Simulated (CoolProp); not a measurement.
The fluid at 449.92 K and 0.168 MPa is throttled through a valve to 0.0946 MPa with no heat exchange. The same conditions are run with several fluids, on thermodynamics alone (safety and materials aside).

Model: reference Helmholtz-energy equation of state of each fluid (R152A: Outcalt 1996; hexamethyldisiloxane (MM): Thol 2016; CHF3 (R23): Penoncello 2003; propyne: Polt 1992; normal hydrogen: Leachman 2009), in CoolProp. The equations of Platzer and Polt are older, rougher fits.

| fluid | temperature change (K) | final density (kg/m³) |
|---|---|---|
| R152A | -0.5 | 1.68 |
| hexamethyldisiloxane (MM) | -1.0 | 4.24 |
| CHF3 (R23) | -0.3 | 1.77 |
| propyne | -0.5 | 1.02 |
| normal hydrogen | +0.0 | 0.0510 |
